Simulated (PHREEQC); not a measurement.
PHREEQC input (ion-association model, wateq4f.dat):

```
SOLUTION_MASTER_SPECIES
  Amm  AmmH+  0  AmmH  17.031  # ammonia with no redox link, constants of NH4+
SOLUTION_SPECIES
  PO4-3 + 3H+ = H3PO4  # constants of phreeqc.dat
    -log_k 21.721
    -delta_h -10.1 kJ
  AmmH+ = AmmH+
    -log_k 0
  AmmH+ = Amm + H+
    -log_k -9.252
    -delta_h 12.48 kcal
    -analytic 0.6322 -0.001225 -2835.76
    -gamma 2.5 0.0
  AmmH+ + SO4-2 = AmmHSO4-
    -log_k 1.11
    -gamma 5.0 0.0
PHASES
  Amm(g)
    Amm = Amm
    -log_k 1.770
    -delta_h -8.170 kcal
EXCHANGE_SPECIES
  AmmH+ + X- = AmmHX
    -log_k 0.6
SOLUTION 1
  temp 25
  units mol/kgw
  pH 7 charge
  K 0.024
  Si 0.00014
  C(4) 0.00028
  Na 0.00056
SOLUTION 2
  temp 25
  units mol/kgw
  pH 7 charge
  F 0.122446
  Amm 0.0022
  Si 4.1e-05
  P 0.0007
END
SELECTED_OUTPUT 1
  -reset false
  -pH true
  -pe true
  -ionic_strength true
  -water true
  -totals Amm C F K Na P Si C(-4) C(4)
  -molalities H+ CO3-2 F- K+ Na+ PO4-3 H4SiO4 H3SiO4- H2SiO4-2 HPO4-2
    H2PO4- NaHPO4- KHPO4- CO2 HCO3- NaCO3- NaHCO3 O2 OH- SiF6-2
    HF HF2- H2F2 NaF AmmH+ Amm H3PO4
  -equilibrium_phases Quartz Nahcolite Natron
PRINT
  -reset false
MIX 1
  1 1
  2 0
EQUILIBRIUM_PHASES 1
  Quartz 0 0
  Nahcolite 0 0
  Natron 0 0
  O2(g) -0.68 10
END
# ... the last block is repeated for the other 20 points of share of solution B
```

Selected output (columns that matter, 10 of 21 rows; share of solution B added in front):

```
share of solution B	pH	mu	Amm	C	F	K	Na	P	Si	m_H+	m_CO3-2	m_F-	m_K+	m_Na+
0	12.309	0.024859	0	0.00028	0	0.024	0.00056	0	0.00014	5.5688e-13	0.00027652	0	0.024	0.00055839
0.1	11.891	0.022477	0.00021995	0.00025194	0.012242	0.021595	0.00050389	6.9984e-05	0.00013007	1.4509e-12	0.00024619	0.012239	0.021594	0.00049994
0.2	3.8516	0.020356	0.00043984	0.00022392	0.02448	0.019193	0.00044784	0.00013995	0.00012016	0.00015835	4.0266e-13	0.019588	0.019193	0.00044408
0.35	2.9972	0.017958	0.00076978	0.00018195	0.042844	0.015595	0.00036389	0.00024493	0.00010532	0.0011265	6.2469e-15	0.016114	0.015595	0.00036134
0.45	2.77	0.016483	0.00098976	0.00015396	0.055087	0.013197	0.00030792	0.00031492	9.5427e-05	0.0018946	1.8237e-15	0.014208	0.013197	0.000306
0.55	2.6028	0.015118	0.0012098	0.00012597	0.067332	0.010798	0.00025195	0.00038492	8.5533e-05	0.0027745	6.7913e-16	0.012571	0.010798	0.00025054
0.65	2.4676	0.013875	0.0014298	9.7985e-05	0.079578	0.0083987	0.00019597	0.00045493	7.5638e-05	0.0037755	2.7866e-16	0.011168	0.0083987	0.00019499
0.8	2.3011	0.012245	0.0017598	5.5995e-05	0.097948	0.0047996	0.00011199	0.00055995	6.0795e-05	0.0055136	7.2241e-17	0.0094405	0.0047996	0.00011151
0.9	2.207	0.011315	0.0019799	2.7999e-05	0.1102	0.0023999	5.5998e-05	0.00062997	5.0898e-05	0.0068283	2.3078e-17	0.0085042	0.0023999	5.5779e-05
1	2.1231	0.010501	0.0022	0	0.12245	0	0	0.0007	4.1e-05	0.0082603	0	0.007713	0	0
```

Complexes and solids missing from the database can't appear. wateq4f.dat counts part of the HF as a dimer, H2F2, which phreeqc.dat doesn't know; its constant is uncertain. H3PO4, which wateq4f.dat lacks, is added to it with the constant of phreeqc.dat. SiF6-2 is the database's only silicon fluoride.
